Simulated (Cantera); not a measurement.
Feed: 1 mol Cu, 0.16 mol NH3, 51 mol CO.

Equilibrium computed with Cantera from the NASA thermochemical tables; the gas is ideal and each condensed phase is pure. Candidate condensed phases: C, C6H6, C7H8, C8H18, Cu, CuO, Cu(OH)2, Cu2O, H2O; 139 gas species. Kinetics and transport are ignored.

### Question
What condenses at these points (T in K, P in Pa): (700, 1600); (1100, 68000); (1300, 10); (1600, 10); (2000, 10); (1000, 68000)?

### Answer
```json
[
 {"T (K)": "700", "P in Pa": "1600", "condensed phases": "C + Cu", "Cu condensed (%)": "100.0"},
 {"T (K)": "1100", "P in Pa": "68000", "condensed phases": "C + Cu", "Cu condensed (%)": "100.0"},
 {"T (K)": "1300", "P in Pa": "10", "condensed phases": "Cu", "Cu condensed (%)": "91.9"},
 {"T (K)": "1600", "P in Pa": "10", "condensed phases": "gas only", "Cu condensed (%)": "0.0"},
 {"T (K)": "2000", "P in Pa": "10", "condensed phases": "gas only", "Cu condensed (%)": "0.0"},
 {"T (K)": "1000", "P in Pa": "68000", "condensed phases": "C + Cu", "Cu condensed (%)": "100.0"}
]
```
